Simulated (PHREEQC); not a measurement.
PHREEQC input (ion-association model, phreeqc.dat):

```
SOLUTION 1
  temp 20
  units mol/kgw
  pH 7 charge
  F 0.0262
  Si 0.00044
  B 0.00089
  S(6) 0.00018
  C(4) 1 CO2(g) -3.4
END
```

Output (species under 1e-08 mol/kgw left out):

```
Initial solution 1.

-----------------------------Solution composition------------------------------

	Elements           Molality       Moles

	B                 8.900e-04   8.900e-04
	C(4)              1.557e-05   1.557e-05  Equilibrium with CO2(g)
	F                 2.620e-02   2.620e-02
	S(6)              1.800e-04   1.800e-04
	Si                4.400e-04   4.400e-04

----------------------------Description of solution----------------------------

                                       pH  =   2.325      Charge balance
                                       pe  =   4.000
    Specific Conductance (µS/cm,  20°C)  = 1643
                        Density (g/cm³)  =   0.99853
                               Volume (L)  =   1.00203
                        Activity of water  =   1.000
                 Ionic strength (mol/kgw)  =   5.655e-03
                       Mass of water (kg)  =   1.000e+00
                 Total alkalinity (eq/kg)  =  -2.656e-02
                       Total CO2 (mol/kg)  =   1.557e-05
                       Temperature (°C)  =  20.00
                  Electrical balance (eq)  =  -4.057e-14
 Percent error, 100*(Cat-|An|)/(Cat+|An|)  =  -0.00
                               Iterations  =  18
                                  Total H  = 1.110346e+02
                                  Total O  = 5.550699e+01

----------------------------Distribution of species----------------------------

                                               Log       Log       Log    mole V
   Species          Molality    Activity  Molality  Activity     Gamma  cm³/mol

   H+              5.080e-03   4.728e-03    -2.294    -2.325    -0.031      0.00
   H2O             5.551e+01   9.996e-01     1.744    -0.000     0.000     18.05
B             8.900e-04
   BF4-            8.708e-04   8.042e-04    -3.060    -3.095    -0.035     (0)
   BF3OH-          1.725e-05   1.594e-05    -4.763    -4.798    -0.035     (0)
   BF2(OH)2-       1.165e-06   1.076e-06    -5.934    -5.968    -0.035     (0)
   H3BO3           8.245e-07   8.256e-07    -6.084    -6.083     0.001     38.83
C(4)          1.557e-05
   CO2             1.557e-05   1.559e-05    -4.808    -4.807     0.001     34.19
F             2.620e-02
   HF              1.685e-02   1.688e-02    -1.773    -1.773     0.001     12.26
   F-              2.820e-03   2.601e-03    -2.550    -2.585    -0.035     -1.35
   BF4-            8.708e-04   8.042e-04    -3.060    -3.095    -0.035     (0)
   SiF6-2          4.400e-04   3.221e-04    -3.357    -3.492    -0.135     42.38
   HF2-            1.749e-04   1.615e-04    -3.757    -3.792    -0.035     21.85
   BF3OH-          1.725e-05   1.594e-05    -4.763    -4.798    -0.035     (0)
   BF2(OH)2-       1.165e-06   1.076e-06    -5.934    -5.968    -0.035     (0)
S(6)          1.800e-04
   SO4-2           1.356e-04   9.923e-05    -3.868    -4.003    -0.136     13.95
   HSO4-           4.438e-05   4.099e-05    -4.353    -4.387    -0.035     39.95
Si            4.400e-04
   SiF6-2          4.400e-04   3.221e-04    -3.357    -3.492    -0.135     42.38

------------------------------Saturation indices-------------------------------

  Phase               SI** log IAP   log K(293 K,   1 atm)

  Chalcedony       -5.46     -9.07   -3.61  SiO2
  CO2(g)           -3.40     -4.81   -1.41  CO2	 Pressure   0.0 atm, phi 1.000
  H2(g)           -12.69    -15.78   -3.09  H2
  H2O(g)           -1.63     -0.00    1.63  H2O
  O2(g)           -59.61    -62.46   -2.85  O2
  Quartz           -5.01     -9.07   -4.06  SiO2
  SiO2(a)          -6.31     -9.07   -2.75  SiO2

**For a gas, SI = log10(fugacity). Fugacity = pressure * phi / 1 atm.
  For ideal gases, phi = 1.
```

Precipitation was switched off in this run. SiF6-2 is the database's only silicon fluoride. Real BF4- forms and hydrolyses slowly; the run takes it at equilibrium. Rows of some solids may be left out of the saturation table. The pe isn't typed and stays at its default of 4, so the indices of metals, sulfur and redox gases mean little. The printed conductance leaves out ions that have no diffusion coefficient in the database.
